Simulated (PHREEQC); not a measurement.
## City or well water: speciation

Synthetic water in mmol/kgw, 25 °C, pH 7.97, pe -0.2:

```tsv
constituent	mmol/kgw
Na	4.14
K	0.123
Ca	1.4
Mg	3.58
Cl	5.04
S(6)	1.11
Alkalinity (meq/kgw)	7.15
B	0.0613
N(-3)	0.0236
Ba	0.00759
Si	0.389
Fe(2)	0.0244
```

Valence states are taken as typed.

Computed with PHREEQC (ion-association model, phreeqc.dat).

| Property | Value |
|---|---|
| ionic strength | 0.0187 mol/kgw |
| specific conductance | 1340 µS/cm |
| charge-balance error | -0.4 % |

```
species  molality  activity   log γ
-------  --------  --------  ------
HCO3-     0.00665   0.00585  -0.056
Cl-       0.00504   0.00439  -0.060
Na+       0.00412   0.00361  -0.057
Mg+2      0.00317   0.00191  -0.220
Ca+2      0.00124  0.000740  -0.225
SO4-2    0.000819  0.000484  -0.228
H4SiO4   0.000383  0.000385   0.002
```

Precipitation was switched off in this run. Examples of supersaturated solids here: Siderite, Barite. Others may be too.
